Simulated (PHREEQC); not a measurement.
Part of a PHREEQC output (Pitzer model, pitzer.dat) (species under 1e-09 mol/kgw left out):

```
Initial solution 1.

-----------------------------Solution composition------------------------------

	Elements           Molality       Moles

	C(4)              8.000e-01   8.000e-01
	K                 3.200e-02   3.200e-02
	Na                1.540e+00   1.540e+00
	S(6)              1.600e-02   1.600e-02

----------------------------Description of solution----------------------------

                                       pH  =  10.716      Charge balance
                                       pe  =   4.000
    Specific Conductance (µS/cm,  18°C)  = 59019
                        Density (g/cm³)  =   1.08006
                               Volume (L)  =   1.00575
                        Activity of water  =   0.971
                 Ionic strength (mol/kgw)  =   2.328e+00
                       Mass of water (kg)  =   1.000e+00
                 Total alkalinity (eq/kg)  =   1.540e+00
                       Total CO2 (mol/kg)  =   8.000e-01
                       Temperature (°C)  =  18.00
                  Electrical balance (eq)  =  -7.996e-09
 Percent error, 100*(Cat-|An|)/(Cat+|An|)  =  -0.00
                               Iterations  =  16
                         Gamma iterations  =   4
                      Osmotic coefficient  =   0.68682
                         Density of water  =   0.99859
                                  Total H  = 1.110733e+02
                                  Total O  = 5.797065e+01

----------------------------Distribution of species----------------------------

                                                    MacInnes  MacInnes
                                MacInnes       Log       Log       Log    mole V
   Species          Molality    Activity  Molality  Activity     Gamma  cm³/mol

   OH-             4.328e-04   2.938e-04    -3.364    -3.532    -0.168     -0.58
   H2O             5.551e+01   9.709e-01     1.744    -0.013     0.000     18.04
C(4)          8.000e-01
   CO3-2           7.396e-01   5.123e-02    -0.131    -1.290    -1.159      2.56
   HCO3-           6.043e-02   2.512e-02    -1.219    -1.600    -0.381     29.74
   CO2             9.257e-07   1.209e-06    -6.034    -5.918     0.116     34.09
K             3.200e-02
   K+              3.200e-02   1.743e-02    -1.495    -1.759    -0.264     10.32
Na            1.540e+00
   Na+             1.540e+00   7.321e-01     0.188    -0.135    -0.323     -0.01
S(6)          1.600e-02
   SO4-2           1.600e-02   8.362e-04    -1.796    -3.078    -1.282     21.07

------------------------------Saturation indices-------------------------------

  Phase               SI** log IAP   log K(291 K,   1 atm)

  Arcanite         -4.62     -6.60   -1.98  K2SO4
  Burkeite         -7.49     -8.26   -0.77  Na6CO3(SO4)2
  CO2(g)           -4.54     -5.92   -1.38  CO2
  Glaserite        -7.66    -11.57   -3.91  NaK3(SO4)2
  H2O(g)           -1.70     -0.01    1.69  H2O
  Kalicinite       -3.82    -13.76   -9.94  KHCO3
  Mirabilite       -1.92     -3.48   -1.56  Na2SO4:10H2O
  Misenite        -89.10    -99.91  -10.81  K8H6(SO4)7
  Nahcolite        -1.40    -12.14  -10.74  NaHCO3
  Natron           -0.86     -1.69   -0.82  Na2CO3:10H2O
  Thenardite       -3.08     -3.35   -0.27  Na2SO4
  Trona            -2.34    -13.73  -11.38  Na3H(CO3)2:2H2O

**For a gas, SI = log10(fugacity). Fugacity = pressure * phi / 1 atm.
  For ideal gases, phi = 1.
```

Task: What share of the C does its main species hold, and what mean charge does dissolved C carry?

Result: CO3-2 holds 92 % of the C; over all its species the charge per C is -1.92.

This is a speciation only: nothing precipitates in the calculation. In brines, pH and single-ion activities rest on the MacInnes convention. Rows of some solids may be left out of the saturation table. The pe isn't typed and stays at its default of 4, so the indices of metals, sulfur and redox gases mean little. Solids whose constants lack an enthalpy keep their 25 °C log K in the table.
